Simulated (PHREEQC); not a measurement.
Part of a PHREEQC output (ion-association model, phreeqc.dat) (species under 1e-09 mol/kgw left out):

```
Initial solution 1.

-----------------------------Solution composition------------------------------

	Elements           Molality       Moles

	C(4)              8.400e-03   8.400e-03
	K                 1.680e-02   1.680e-02
	Na                5.200e-02   5.200e-02
	Si                5.500e-03   5.500e-03

----------------------------Description of solution----------------------------

                                       pH  =  12.542      Charge balance
                                       pe  =   4.000
    Specific Conductance (µS/cm,  25°C)  = 11376
                        Density (g/cm³)  =   1.00066
                               Volume (L)  =   1.00297
                        Activity of water  =   0.998
                 Ionic strength (mol/kgw)  =   7.415e-02
                       Mass of water (kg)  =   1.000e+00
                 Total alkalinity (eq/kg)  =   6.880e-02
                       Total CO2 (mol/kg)  =   8.400e-03
                       Temperature (°C)  =  25.00
                  Electrical balance (eq)  =  -2.078e-12
 Percent error, 100*(Cat-|An|)/(Cat+|An|)  =  -0.00
                               Iterations  =   9
                                  Total H  = 1.110721e+02
                                  Total O  = 5.559826e+01

----------------------------Distribution of species----------------------------

                                               Log       Log       Log    mole V
   Species          Molality    Activity  Molality  Activity     Gamma  cm³/mol

   OH-             4.484e-02   3.515e-02    -1.348    -1.454    -0.106     -3.80
   H2O             5.551e+01   9.979e-01     1.744    -0.001     0.000     18.07
C(4)          8.400e-03
   CO3-2           6.020e-03   2.541e-03    -2.220    -2.595    -0.375     -4.33
   NaCO3-          2.360e-03   1.884e-03    -2.627    -2.725    -0.098     -0.46
   HCO3-           1.932e-05   1.557e-05    -4.714    -4.808    -0.094     25.08
   NaHCO3          3.428e-07   3.487e-07    -6.465    -6.458     0.007      1.80
K             1.680e-02
   K+              1.680e-02   1.320e-02    -1.775    -1.879    -0.105      9.21
Na            5.200e-02
   Na+             4.964e-02   3.983e-02    -1.304    -1.400    -0.096     -1.15
   NaCO3-          2.360e-03   1.884e-03    -2.627    -2.725    -0.098     -0.46
   NaHCO3          3.428e-07   3.487e-07    -6.465    -6.458     0.007      1.80
Si            5.500e-03
   H3SiO4-         3.807e-03   3.008e-03    -2.419    -2.522    -0.102     28.20
   H2SiO4-2        1.687e-03   7.121e-04    -2.773    -3.147    -0.375     (0)
   H4SiO4          5.764e-06   5.863e-06    -5.239    -5.232     0.007     52.08

------------------------------Saturation indices-------------------------------

  Phase               SI** log IAP   log K(298 K,   1 atm)

  Chalcedony       -1.68     -5.23   -3.55  SiO2
  CO2(g)           -9.53    -11.00   -1.47  CO2
  H2(g)           -33.13    -36.23   -3.10  H2
  H2O(g)           -1.50     -0.00    1.50  H2O
  O2(g)           -17.02    -19.92   -2.89  O2
  Quartz           -1.25     -5.23   -3.98  SiO2
  SiO2(a)          -2.52     -5.23   -2.71  SiO2

**For a gas, SI = log10(fugacity). Fugacity = pressure * phi / 1 atm.
  For ideal gases, phi = 1.
```

Question: What share of the C does its main species hold, and what mean charge does dissolved C carry?

Answer: CO3-2 holds 72 % of the C; over all its species the charge per C is -1.72.

This is a speciation only: nothing precipitates in the calculation. Rows of some solids may be left out of the saturation table. The pe isn't typed and stays at its default of 4, so the indices of metals, sulfur and redox gases mean little. The printed conductance leaves out ions that have no diffusion coefficient in the database.
